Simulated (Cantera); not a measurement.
An adiabatic, constant-volume homogeneous reactor starts with 3.71 % CH₄, 0.556 % CO, 17.1 % O₂, 78.6 % N₂, equivalence ratio 0.45, at 1275 K and 10.0 bar.

Model: GRI-Mech 3.0 (53 species, 325 reactions), integrated in Cantera.

x: mole fraction; the columns are a selection and need not sum to one.

| t (s) | T (K) | P (bar) | x CH₄ | x CO | x O₂ | x NO | x H₂O₂ | x CH₂O |
|---|---|---|---|---|---|---|---|---|
| 2.00e-6 | 1275 | 10.0 | 0.0371 | 0.00556 | 0.171 | <1e-12 | 1.00e-10 | 4.31e-10 |
| 5.70e-6 | 1275 | 10.0 | 0.0371 | 0.00556 | 0.171 | <1e-12 | 7.23e-10 | (withheld) |
| 1.62e-5 | 1275 | 10.00 | 0.0371 | 0.00556 | 0.171 | <1e-12 | 4.35e-9 | (withheld) |
| 4.62e-5 | 1275 | 10.00 | 0.0371 | 0.00556 | 0.171 | <1e-12 | 1.80e-8 | (withheld) |
| 0.000132 | 1275 | 10.0 | 0.0371 | 0.00556 | 0.171 | <1e-12 | 4.91e-8 | (withheld) |
| 0.000375 | 1276 | 10.0 | 0.0370 | 0.00556 | 0.171 | <1e-12 | 1.35e-7 | (withheld) |
| 0.00107 | 1281 | 10.1 | 0.0363 | 0.00563 | 0.170 | <1e-12 | 1.08e-6 | (withheld) |
| 0.00304 | 2318 | 18.1 | <1e-12 | 0.000425 | 0.0932 | 0.000803 | 4.38e-7 | <1e-12 |
| 0.00866 | 2310 | 18.1 | <1e-12 | 0.000410 | 0.0919 | 0.00349 | 4.27e-7 | <1e-12 |
| 0.0247 | 2299 | 18.0 | <1e-12 | 0.000387 | 0.0898 | 0.00762 | 4.09e-7 | <1e-12 |
| 0.0702 | 2293 | 18.0 | <1e-12 | 0.000375 | 0.0887 | 0.00989 | 4.00e-7 | <1e-12 |
| 0.200 | 2292 | 17.9 | <1e-12 | 0.000374 | 0.0886 | 0.0100 | 4.00e-7 | <1e-12 |

Q: Some entries are withheld; supply them.

A: 
- 5.70e-6, x CH₂O: 3.72e-9
- 1.62e-5, x CH₂O: 3.32e-8
- 4.62e-5, x CH₂O: 3.38e-7
- 0.000132, x CH₂O: 4.37e-6
- 0.000375, x CH₂O: 4.70e-5
- 0.00107, x CH₂O: 0.000361
